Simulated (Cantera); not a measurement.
**Reactions in the system N-O-V**

Cantera with NASA thermochemical tables; ideal gases at 1 bar, condensed phases pure. Values are per mole of reaction as written; species without (g) are pure solids or liquids, kept so even where they would boil at 1 bar. VO: taken at fixed stoichiometry.

N2(g) + 2 VO → 2 NO(g) + 2 V

```
T (K)  ΔH° (kJ)  ΔS° (J/K)  ΔG° (kJ)  log10 K
-----  --------  ---------  --------  -------
300      1046.1      209.6     983.2  -171.19
1300     1023.9      179.8     790.1   -31.74
1375     1021.7      178.2     776.6   -29.50
1450     1019.4      176.6     763.3   -27.50
1525     1017.2      175.1     750.1   -25.69
1600     1014.9      173.6     737.1   -24.06
1675     1012.5      172.2     724.1   -22.58
1750     1010.1      170.8     711.2   -21.23
1825     1007.7      169.4     698.5   -19.99
1900     1005.3      168.1     685.8   -18.85
1975     1002.9      166.9     673.3   -17.81
2050     1000.4      165.7     660.8   -16.84
```

2 VO + 2 NO(g) → V2O4 + N2(g)

```csv
T (K),ΔH° (kJ),ΔS° (J/K),ΔG° (kJ),log10 K,condensed phases
300,-746.2,-204.5,-684.8,119.23,"VO(s), V2O4(s)"
1300,-731.9,-170.4,-510.4,20.51,"VO(s), V2O4(s)"
1375,-731.9,-170.4,-497.7,18.91,"VO(s), V2O4(s)"
1450,-732.0,-170.4,-484.9,17.47,"VO(s), V2O4(s)"
1525,-732.1,-170.5,-472.1,16.17,"VO(s), V2O4(s)"
1600,-732.3,-170.6,-459.3,14.99,"VO(s), V2O4(s)"
1675,-732.6,-170.8,-446.5,13.92,"VO(s), V2O4(s)"
1750,-732.9,-171.0,-433.7,12.94,"VO(s), V2O4(s)"
1825,-621.0,-109.4,-421.3,12.06,"VO(s), V2O4(l)"
1900,-618.9,-108.3,-413.2,11.36,"VO(s), V2O4(l)"
1975,-616.9,-107.2,-405.1,10.71,"VO(s), V2O4(l)"
2050,-615.1,-106.4,-397.1,10.12,"VO(s), V2O4(l)"
```
